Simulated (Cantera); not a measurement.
A perfectly stirred reactor is fed with C₂H₄ : O₂ : N₂ = 1 : 3.8 : 14.3 (molar parts), equivalence ratio 0.79, at 10500 Torr; it is adiabatic with a 325 K inlet, and is followed from long to short residence time, starting on the burning branch (τ in s: 0.068, 0.029, 0.012, 0.0052, 0.0022, 0.00095, 0.0004, 0.00017, 7.3e-05, 3.1e-05, 1.3e-05).

Computed with Cantera and GRI-Mech 3.0 (53 species, 325 reactions). GRI-Mech 3.0 was tuned for natural gas; its chemistry of ethylene as a main component is partial and can be far from experiment. The pressure lies above the range GRI-Mech 3.0 was tuned for (to about 10 atm).

Question: What does this change do: C2H4 1 to 1.6 parts?

Answer: 
```json
[
 {"quantity": "blow-out, bracketed by the residence times tried", "before": "burning at 13.0 µs, the shortest tried", "after": "burning at 13.0 µs, the shortest tried"},
 {"quantity": "x(C₂H₄) at τ = 68.0 ms", "before": "4.73e-7", "after": "5.15e-7"},
 {"quantity": "x(O₂) at τ = 68.0 ms", "before": "0.0409", "after": "4.56e-5"},
 {"quantity": "x(H₂) at τ = 68.0 ms", "before": "0.000152", "after": "0.0216"},
 {"quantity": "x(CH₄) at τ = 68.0 ms", "before": "1.59e-8", "after": "2.15e-6"},
 {"quantity": "x(CH₂) at τ = 68.0 ms", "before": "5.47e-9", "after": "5.81e-8"},
 {"quantity": "x(C₂H₄) at τ = 0.950 ms", "before": "2.09e-5", "after": "1.65e-5"},
 {"quantity": "x(O₂) at τ = 0.950 ms", "before": "0.0428", "after": "0.000629"},
 {"quantity": "x(H₂) at τ = 0.950 ms", "before": "0.000425", "after": "0.0216"},
 {"quantity": "x(CH₄) at τ = 0.950 ms", "before": "5.73e-7", "after": "1.75e-5"},
 {"quantity": "x(CH₂) at τ = 0.950 ms", "before": "3.39e-7", "after": "2.32e-6"}
]
```

Question: What does this change do: pressure from 10500 Torr to 3750 Torr?

Answer: 
| quantity | before | after |
|---|---|---|
| blow-out, bracketed by the residence times tried | burning at 13.0 µs, the shortest tried | burning at 31.0 µs, out at 13.0 µs |
| x(C₂H₄) at τ = 68.0 ms | 4.73e-7 | 9.43e-7 |
| x(O₂) at τ = 68.0 ms | 0.0409 | 0.0413 |
| x(H₂) at τ = 68.0 ms | 0.000152 | 0.000259 |
| x(CH₄) at τ = 68.0 ms | 1.59e-8 | 2.78e-8 |
| x(CH₂) at τ = 68.0 ms | 5.47e-9 | 1.47e-8 |
| x(C₂H₄) at τ = 0.950 ms | 2.09e-5 | 2.82e-5 |
| x(O₂) at τ = 0.950 ms | 0.0428 | 0.0443 |
| x(H₂) at τ = 0.950 ms | 0.000425 | 0.00113 |
| x(CH₄) at τ = 0.950 ms | 5.73e-7 | 6.01e-7 |
| x(CH₂) at τ = 0.950 ms | 3.39e-7 | 7.38e-7 |
